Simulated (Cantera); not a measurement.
Input: 1 mol C2F6, held at 75.0 Torr.

Equilibrium computed with Cantera from the NASA thermochemical tables; the gas is ideal and each condensed phase is pure. Candidate condensed phases: C; 13 gas species. The feed counts by its element totals alone. The tables' values for C2F4 are old estimates; treat these amounts as uncertain. Gases not in the tables: C2F6 and larger saturated fluorocarbons. Kinetics and transport are ignored.

x: gas mole fraction; n: condensed amount in mol.

```csv
T (K),x CF4,x CF2,x F,x CF3,x CF,x C2F2,x C2F4,n C(graphite)
1848,0.988,0.00895,0.00132,0.00168,2.71e-6,2.56e-8,1.50e-6,0.493
1923,0.976,0.0179,0.00294,0.00295,9.19e-6,8.75e-8,3.00e-6,0.486
1998,0.955,0.0339,0.00616,0.00492,2.83e-5,2.71e-7,5.61e-6,0.474
2073,0.919,?,?,?,?,?,9.87e-6,0.454
2148,0.863,0.102,0.0228,0.0117,0.000208,1.98e-6,1.62e-5,0.422
2223,0.779,0.163,0.0404,0.0166,0.000503,4.70e-6,2.47e-5,0.371
2298,0.665,0.244,0.0680,0.0218,0.00113,1.02e-5,3.43e-5,0.297
2373,?,?,?,?,?,?,4.26e-5,?
2448,0.369,0.435,0.162,0.0287,0.00450,3.59e-5,4.62e-5,0.0671
2523,0.245,0.475,0.245,0.0278,0.00701,4.36e-5,3.73e-5,0
2598,0.143,0.473,0.350,0.0238,0.0100,4.67e-5,2.56e-5,0
```

What belongs in the gaps?


- 2073, x CF2: 0.0605
- 2073, x F: 0.0122
- 2073, x CF3: 0.00780
- 2073, x CF: 7.99e-5
- 2073, x C2F2: 7.65e-7
- 2373, x CF4: 0.523
- 2373, x CF2: 0.340
- 2373, x F: 0.108
- 2373, x CF3: 0.0264
- 2373, x CF: 0.00234
- 2373, x C2F2: 2.02e-5
- 2373, n C(graphite): 0.194
